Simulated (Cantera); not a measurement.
Source: NASA polynomial tables (part measured, part estimated), evaluated in Cantera. Values are per mole of reaction as written; species without (g) are pure solids or liquids, kept so even where they would boil at 1 bar.

Al2Cl6(g) + 4 Al ⇌ 6 AlCl(g)

```json
[
 {"T (K)": "525", "ΔH° (kJ)": "974.1", "ΔS° (J/K)": "747.8", "ΔG° (kJ)": "581.5", "log10 K": "-57.86"},
 {"T (K)": "575", "ΔH° (kJ)": "[?]", "ΔS° (J/K)": "[?]", "ΔG° (kJ)": "[?]", "log10 K": "[?]"},
 {"T (K)": "625", "ΔH° (kJ)": "967.6", "ΔS° (J/K)": "736.4", "ΔG° (kJ)": "507.3", "log10 K": "-42.40"},
 {"T (K)": "675", "ΔH° (kJ)": "[?]", "ΔS° (J/K)": "[?]", "ΔG° (kJ)": "[?]", "log10 K": "[?]"},
 {"T (K)": "725", "ΔH° (kJ)": "[?]", "ΔS° (J/K)": "[?]", "ΔG° (kJ)": "[?]", "log10 K": "[?]"},
 {"T (K)": "775", "ΔH° (kJ)": "[?]", "ΔS° (J/K)": "[?]", "ΔG° (kJ)": "[?]", "log10 K": "[?]"}
]
```

Problem. Complete the blanks.

Solution. 
- 575, ΔH° (kJ): 970.9
- 575, ΔS° (J/K): 742.0
- 575, ΔG° (kJ): 544.3
- 575, log10 K: -49.44
- 675, ΔH° (kJ): 964.1
- 675, ΔS° (J/K): 731.1
- 675, ΔG° (kJ): 470.6
- 675, log10 K: -36.42
- 725, ΔH° (kJ): 960.5
- 725, ΔS° (J/K): 726.0
- 725, ΔG° (kJ): 434.2
- 725, log10 K: -31.28
- 775, ΔH° (kJ): 956.7
- 775, ΔS° (J/K): 720.9
- 775, ΔG° (kJ): 398.0
- 775, log10 K: -26.83
